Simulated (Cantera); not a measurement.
Cantera with NASA thermochemical tables; ideal gases at 1 bar, condensed phases pure. Values are per mole of reaction as written; species without (g) are pure solids or liquids, kept so even where they would boil at 1 bar.

3 NiS2 + Ni3S2 → 2 Ni3S4, with ΔH° = 8.2 kJ and ΔS° = 23.2 J/K at 300 K.

Q: How far is the shortcut ΔG° ≈ ΔH°(300 K) − T·ΔS°(300 K) from the full temperature-dependent value at 350, 375, 400, 425, 450, 475, 500, 525 K?

A: 
| T (K) | shortcut (kJ) | full (kJ) | difference (kJ) | difference in log10 K |
|---|---|---|---|---|
| 350 | 0.1 | 0.1 | 0.0 | 0.00 |
| 375 | -0.5 | -0.5 | 0.0 | 0.00 |
| 400 | -1.1 | -1.1 | 0.1 | -0.01 |
| 425 | -1.6 | -1.8 | 0.1 | -0.01 |
| 450 | -2.2 | -2.4 | 0.2 | -0.02 |
| 475 | -2.8 | -3.1 | 0.3 | -0.03 |
| 500 | -3.4 | -3.8 | 0.5 | -0.05 |
| 525 | -4.0 | -4.6 | 0.6 | -0.06 |
The shortcut ignores the heat-capacity change of the reaction.
